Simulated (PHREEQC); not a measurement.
A made-up water analysis in mg/L, 89 °C, pH 3.85, pe 11.7: Na 129; K 7.64; Ca 234; Mg 10.1; Cl 115; S(6) as SO4 740; B 0.0445; Ni 2.13; Zn 13.3; Cu(2) 25.2; Al 0.518; Ba 2.75.

Valence states are taken as typed.

Model: ion-association model, wateq4f.dat, run in PHREEQC.

- ionic strength: 0.0243 mol/kgw
- total alkalinity: -0.385 meq/kg
- charge-balance error: 4.9 %

```csv
species,molality,activity,log γ
Na+,0.00552,0.00466,-0.073
SO4-2,0.00513,0.00264,-0.289
Ca+2,0.00404,0.00210,-0.284
Cl-,0.00323,0.00270,-0.076
CaSO4,0.00180,0.00181,0.002
Cu+2,0.000270,0.000143,-0.276
MgSO4,0.000232,0.000233,0.002
HSO4-,0.000228,0.000193,-0.074
```

Precipitation was switched off in this run. Examples of supersaturated solids here: Barite, Boehmite (slow to form). Others may be too. Away from 25 °C the constants follow the database's enthalpies or fits; those with neither stay at their 25 °C values.
